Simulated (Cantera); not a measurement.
Cantera run:

```python
import numpy as np
import cantera as ct

gas_names = """
    F FO FO2 F2 F2O FS2F,fluorodisu H HF HOF HO2 HSO3F H2 H2F2 H2O H2O2 H2S H2SO4 H3F3 H4F4 H5F5 H6F6
    H7F7 O OH O2 O3 S SF SF2 SF3 SF4 SF5 SF6 SH SO SOF2 SO2 SO2F2 SO3 S2 S2F2,thiothiony S2O S8
""".split()
cond_names = """
    H2O(s) H2O(L) H2SO4(L) S(cr1) S(cr2) S(L)
""".split()


# ... load() reads the species with a 1 bar reference pressure and builds the phases ...
atoms = {
    'SF6': {'S': 1, 'F': 6},
    'H2O': {'H': 2, 'O': 1},
    'O2': {'O': 2},
}
top_T = {}  # K; cautious upper limits of use, not melting points


# ... equilibrate(T, P, feed) seeds the gas with the atoms and calls Mixture.equilibrate('TP', solver="vcs", rtol=1e-11, max_steps=5000) ...
results = []
T = 2125  # K
P = 1333.22  # Pa
for m in [0.11, 0.2, 0.28, 0.37, 0.46, 0.54, 0.63, 0.71, 0.8, 0.88, 0.97, 1.1]:
    feed = {'SF6': 1, 'H2O': 0.041, 'O2': m}  # mol
    mix = equilibrate(T, P, feed)
    results.append((T, P, feed, dict(zip(mix.species_names, mix.species_moles))))

top = {s: max(r[3][s] / sum(r[3][g] for g in gas_names) for r in results) for s in gas_names}
cols = sorted((s for s in top if top[s] > 0.001), key=lambda s: -top[s])[:5]
seen = [c for c in cond_names if any(r[3].get(c, 0) > 1e-12 for r in results)]
print("log10 of partial pressures in bar; condensed amounts in mol")
print(f"{'n(O2)':>10s}" + "".join(f"{s[:9]:>10s}" for s in cols + seen))
for T, P, feed, n in results:
    ng = sum(n[g] for g in gas_names)
    print(f"{feed['O2']:10.4g}" + "".join(f"{np.log10(max(n[s] / ng * P / 1e5, 1e-99)):10.3f}" for s in cols)
          + "".join(f"{n.get(c, 0):10.4g}" for c in seen))
```

Output:

```
log10 of partial pressures in bar; condensed amounts in mol
     n(O2)         F       SO2       SF2        SF        SO
      0.11    -1.965    -3.723    -2.860    -3.503    -3.732
       0.2    -1.964    -3.447    -2.925    -3.570    -3.629
      0.28    -1.962    -3.293    -2.987    -3.634    -3.584
      0.37    -1.960    -3.166    -3.065    -3.714    -3.562
      0.46    -1.958    -3.069    -3.154    -3.805    -3.560
      0.54    -1.957    -2.998    -3.246    -3.898    -3.572
      0.63    -1.955    -2.931    -3.370    -4.024    -3.602
      0.71    -1.953    -2.879    -3.510    -4.165    -3.647
       0.8    -1.952    -2.828    -3.722    -4.379    -3.729
      0.88    -1.951    -2.788    -4.002    -4.660    -3.851
      0.97    -1.952    -2.757    -4.462    -5.119    -4.064
       1.1    -1.958    -2.746    -4.990    -5.641    -4.317
```

Method: chemical equilibrium by Gibbs-energy minimisation in Cantera with the NASA 1993 tables (ideal gas, pure condensed phases). The tables' values for SOF2, SF3, S2F2 (SSF2), FS2F (FSSF) are old estimates; treat these amounts as uncertain.
